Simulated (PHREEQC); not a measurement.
Predominance of As at 10 °C: total As 1e-06 mol/kgw, F 0.056, in an inert sodium salt; pH is set by adding NaOH or an inert acid, and the ionic strength runs from 0.17 to 0.30 mol/kgw over the map. No CO2 enters from the air. The second axis is pe, inside the stability field of water, with full redox equilibrium. The run lets Arsenolite, As_native precipitate or redissolve, and no other solid.  Each point names the form that holds most of the As.

Model: ion-association model, wateq4f.dat, run in PHREEQC.

Q: At pe = 0, how does the predominant form change with pH (grid from 1 to 13, step 1)?

A: As_native (solid) at pH 1 to 2; H3AsO3 (aq) at pH 3 to 7; HAsO4-2 at pH 8 to 11; AsO4-3 at pH 12 to 13.

Q: At pe = 7, how does the predominant form change with pH (grid from 1 to 13, step 1)?

A: H3AsO3 (aq) at pH 1 to 2; H2AsO4- at pH 3 to 6; HAsO4-2 at pH 7 to 11; AsO4-3 at pH 12 to 13.

Phases and species missing from the database can't appear, and slow reactions may keep a real system off this map. Away from 25 °C the constants follow the database's enthalpies or fits; those with neither stay at their 25 °C values.
